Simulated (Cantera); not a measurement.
## Thermal oxidation and active oxidation of silicon: Si + CO₂ + N₂

Feed: 1 mol Si, a varied amount of CO₂, 1.1 mol N₂, held at 133 Pa.

Method: chemical equilibrium by Gibbs-energy minimisation in Cantera with the NASA 1993 tables (ideal gas, pure condensed phases). Candidate condensed phases: C, Si, SiC, SiO₂, Si₂N₂O, Si₃N₄; 34 gas species. N₂ is the only nitrogen source here; it is nearly inert below about 1500 K, so the nitride shown seldom forms there in practice. Mutual solubility and eutectic melting of coexisting phases are not modelled. The tables hold silica as quartz up to 1696 K and as liquid above; real silica turns to tridymite and cristobalite and melts near 1996 K. Rates play no part.

### Question
Map the stable condensed phases over T = 1200, 1225, 1250, 1275, 1300, 1325, 1350, 1375, 1400, 1425, 1450, 1475, 1500 K and n(CO₂) in mol = 0.038, 0.06, 0.097, 0.16, 0.25, 0.41, 0.66, 1.1, 1.7, 2.7.

### Answer
```
T in K \ n(CO₂) in mol
         0.038  0.06 0.097  0.16  0.25  0.41  0.66   1.1   1.7   2.7
   1500      A     A     A     A     B     B     C     C     C     D
   1475      A     A     A     A     B     B     C     C     C     D
   1450      A     A     A     A     B     B     C     C     C     D
   1425      A     A     A     A     E     F     C     C     C     D
   1400      A     A     A     A     E     F     C     C     C     D
   1375      A     A     A     A     E     F     C     C     C     D
   1350      A     A     A     A     E     F     C     C     C     D
   1325      A     A     A     A     E     F     C     C     C     D
   1300      A     A     A     A     E     F     C     C     C     D
   1275      A     A     A     A     E     F     C     C     C     D
   1250      G     G     G     G     F     F     C     C     C     D
   1225      G     G     G     G     F     F     C     C     C     D
   1200      G     G     G     G     F     F     C     C     C     D
```
A: SiC + Si₂N₂O + Si₃N₄; B: SiC + Si₂N₂O; C: SiO₂ + Si₂N₂O; D: SiO₂; E: C + SiC + Si₂N₂O; F: C + Si₂N₂O; G: C + Si₂N₂O + Si₃N₄.
